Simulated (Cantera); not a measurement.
Input: 1 mol CH₃F, 0.1 mol HCl, 0.52 mol H₂, 0.1 mol F₂, at 3152 °C and 10.0 Torr.

Method: chemical equilibrium by Gibbs-energy minimisation in Cantera with the NASA 1993 tables (ideal gas, pure condensed phases). Candidate condensed phases: C, C₆H₆, C₇H₈, C₈H₁₈; 118 gas species. Kinetics and transport are ignored.

Base state: H 0.617, HF 0.174, F 0.0635, C 0.0418, C₃ 0.0396, H₂ 0.0206, Cl 0.0193, C₂ 0.0137 (mole fractions); condensed: gas only.

**Question.** What changes in the equilibrium state with this change: CH₃F replaced by CHF₃?

**Answer.** 
| species | before | after |
|---|---|---|
| F | 0.0635 | 0.381 |
| HF | 0.174 | 0.295 |
| H | 0.617 | 0.174 |
| H₂ | 0.0206 | 0.00163 |
| CF | 0.00504 | 0.0302 |
| Cl | 0.0193 | 0.0218 |
| C₃ | 0.0396 | 0.0393 |
| C₂ | 0.0137 | 0.0136 |
| C | 0.0418 | 0.0416 |
| CF₂ | 1.65e-5 | 0.000591 |
| C₂H₂ (acetylene) | 0.000385 | 3.03e-5 |
| C₂H | 0.00335 | 0.000938 |
